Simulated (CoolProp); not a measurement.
Vapour-liquid equilibrium of R125 (1) + CF3OCH3 (HFE-143m) (2) at 12.2 bar; x and y are mole fractions of (1).

The numbers come from the multi-fluid Helmholtz-energy mixture model, Lemmon 2005 and Akasaka 2012; pair parameters Bell 2016 in CoolProp.

Task: Give the bubble temperature and the first vapour's composition at x = 0.25, 0.55, 0.75. Is there an azeotrope?

Result: x = 0.25: 43.7 °C, y = 0.371; x = 0.55: 33.2 °C, y = 0.694; x = 0.75: 27.1 °C, y = 0.851. No azeotrope shows between x = 0.05 and 0.95.

The pair parameters rest on a limited set of measurements; away from them the model extrapolates.
